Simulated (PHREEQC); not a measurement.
Solution (30 °C): 0.0025 mol/kgw HF, 4.4e-05 mol/kgw NaF and 0.0016 mol/kgw H4SiO4. Closed to the air; pH follows from the charge balance.

The numbers come from PHREEQC with the ion-association model, wateq4f.dat.

Question: Give the saturation index SI = log(IAP/K) of Quartz (SiO2), SiO2(a) (SiO2), Chalcedony (SiO2), before anything precipitates. Which could form?

Answer: Quartz +1.08; SiO2(a) -0.16; Chalcedony +0.66. Supersaturated: Quartz, Chalcedony. (pH 3.04.)

SiF6-2 is the database's only silicon fluoride.
